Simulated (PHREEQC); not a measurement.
PHREEQC input (ion-association model, phreeqc.dat):

```
SOLUTION 1
  temp 20
  units mol/kgw
  pH 7 charge
  S(6) 0.0077
  Na 0.0077
  N(-3) 0.067
  Cl 0.013
  Li 0.013
END
```

Output:

```
Initial solution 1.

-----------------------------Solution composition------------------------------

	Elements           Molality       Moles

	Cl                1.300e-02   1.300e-02
	Li                1.300e-02   1.300e-02
	N(-3)             6.700e-02   6.700e-02
	Na                7.700e-03   7.700e-03
	S(6)              7.700e-03   7.700e-03

----------------------------Description of solution----------------------------

                                       pH  =  10.379      Charge balance
                                       pe  =   4.000
    Specific Conductance (µS/cm,  20°C)  = 2736
                        Density (g/cm³)  =   0.99894
                               Volume (L)  =   1.00369
                        Activity of water  =   0.998
                 Ionic strength (mol/kgw)  =   3.494e-02
                       Mass of water (kg)  =   1.000e+00
                 Total alkalinity (eq/kg)  =   5.930e-02
                       Temperature (°C)  =  20.00
                  Electrical balance (eq)  =   4.489e-11
 Percent error, 100*(Cat-|An|)/(Cat+|An|)  =   0.00
                               Iterations  =   7
                                  Total H  = 1.112215e+02
                                  Total O  = 5.553721e+01

----------------------------Distribution of species----------------------------

                                               Log       Log       Log    mole V
   Species          Molality    Activity  Molality  Activity     Gamma  cm³/mol

   OH-             1.958e-04   1.637e-04    -3.708    -3.786    -0.078     -4.15
   H+              4.804e-11   4.175e-11   -10.318   -10.379    -0.061      0.00
   H2O             5.551e+01   9.982e-01     1.744    -0.001     0.000     18.05
Cl            1.300e-02
   Cl-             1.300e-02   1.089e-02    -1.886    -1.963    -0.077     18.05
H(0)          2.575e-32
   H2              1.288e-32   1.298e-32   -31.890   -31.887     0.003     28.61
Li            1.300e-02
   Li+             1.280e-02   1.091e-02    -1.893    -1.962    -0.069     -1.13
   LiSO4-          2.023e-04   1.712e-04    -3.694    -3.766    -0.072     (0)
N(-3)         6.700e-02
   NH3             5.910e-02   5.958e-02    -1.228    -1.225     0.003     24.19
   NH4+            7.552e-03   6.253e-03    -2.122    -2.204    -0.082     17.91
   NH4SO4-         3.436e-04   2.895e-04    -3.464    -3.538    -0.074     36.25
Na            7.700e-03
   Na+             7.569e-03   6.401e-03    -2.121    -2.194    -0.073     -1.54
   NaSO4-          1.315e-04   1.116e-04    -3.881    -3.952    -0.071     15.22
   NaOH            1.039e-16   1.048e-16   -15.983   -15.980     0.003     (0)
O(0)          1.117e-30
   O2              5.587e-31   5.632e-31   -30.253   -30.249     0.003     29.98
S(6)          7.700e-03
   SO4-2           7.023e-03   3.594e-03    -2.154    -2.444    -0.291     14.36
   NH4SO4-         3.436e-04   2.895e-04    -3.464    -3.538    -0.074     36.25
   LiSO4-          2.023e-04   1.712e-04    -3.694    -3.766    -0.072     (0)
   NaSO4-          1.315e-04   1.116e-04    -3.881    -3.952    -0.071     15.22
   HSO4-           1.556e-11   1.311e-11   -10.808   -10.882    -0.074     40.05

------------------------------Saturation indices-------------------------------

  Phase               SI** log IAP   log K(293 K,   1 atm)

  H2(g)           -28.80    -31.89   -3.09  H2
  H2O(g)           -1.63     -0.00    1.63  H2O
  Halite           -5.72     -4.16    1.57  NaCl
  NH3(g)           -3.13     -1.22    1.90  NH3
  O2(g)           -27.40    -30.25   -2.85  O2

**For a gas, SI = log10(fugacity). Fugacity = pressure * phi / 1 atm.
  For ideal gases, phi = 1.
```

This is a speciation only: nothing precipitates in the calculation. Species that the database lacks are ignored. Rows of some solids may be left out of the saturation table. The pe isn't typed and stays at its default of 4, so the indices of metals, sulfur and redox gases mean little.
